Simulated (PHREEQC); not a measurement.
PHREEQC input (ion-association model, phreeqc.dat):

```
SOLUTION 1
  temp 65
  units mmol/kgw
  pH 7 charge
  Br 5
  Zn 2.5
END
```

Output (species under 1e-08 mol/kgw left out):

```
Initial solution 1.

-----------------------------Solution composition------------------------------

	Elements           Molality       Moles

	Br                5.000e-03   5.000e-03
	Zn                2.500e-03   2.500e-03

----------------------------Description of solution----------------------------

                                       pH  =   5.281      Charge balance
                                       pe  =   4.000
    Specific Conductance (µS/cm,  65°C)  = 1209
                        Density (g/cm³)  =   0.98104
                               Volume (L)  =   1.01990
                        Activity of water  =   1.000
                 Ionic strength (mol/kgw)  =   7.490e-03
                       Mass of water (kg)  =   1.000e+00
                 Total alkalinity (eq/kg)  =   2.694e-18
                       Temperature (°C)  =  65.00
                  Electrical balance (eq)  =   7.694e-17
 Percent error, 100*(Cat-|An|)/(Cat+|An|)  =   0.00
                               Iterations  =   7
                                  Total H  = 1.110124e+02
                                  Total O  = 5.550622e+01

----------------------------Distribution of species----------------------------

                                               Log       Log       Log    mole V
   Species          Molality    Activity  Molality  Activity     Gamma  cm³/mol

   H+              5.716e-06   5.239e-06    -5.243    -5.281    -0.038      0.00
   OH-             2.650e-08   2.399e-08    -7.577    -7.620    -0.043     -4.00
   H2O             5.551e+01   9.999e-01     1.744    -0.000     0.000     18.37
Br            5.000e-03
   Br-             4.998e-03   4.517e-03    -2.301    -2.345    -0.044     25.09
   ZnBr+           2.225e-06   2.016e-06    -5.653    -5.695    -0.043     (0)
Zn            2.500e-03
   Zn+2            2.492e-03   1.697e-03    -2.603    -2.770    -0.167    -27.53
   ZnOH+           5.688e-06   5.155e-06    -5.245    -5.288    -0.043     (0)
   ZnBr+           2.225e-06   2.016e-06    -5.653    -5.695    -0.043     (0)

------------------------------Saturation indices-------------------------------

  Phase               SI** log IAP   log K(338 K,   1 atm)

  H2(g)           -18.73    -21.86   -3.14  H2
  H2O(g)           -0.61     -0.00    0.61  H2O
  O2(g)           -34.19    -37.27   -3.08  O2
  Zn(OH)2(e)       -3.71      7.79   11.50  Zn(OH)2

**For a gas, SI = log10(fugacity). Fugacity = pressure * phi / 1 atm.
  For ideal gases, phi = 1.
```

Precipitation was switched off in this run. Complexes and solids missing from the database can't appear. Constants without temperature data keep their 25 °C values here. Rows of some solids may be left out of the saturation table. The pe isn't typed and stays at its default of 4, so the indices of metals, sulfur and redox gases mean little. Solids whose constants lack an enthalpy keep their 25 °C log K in the table.
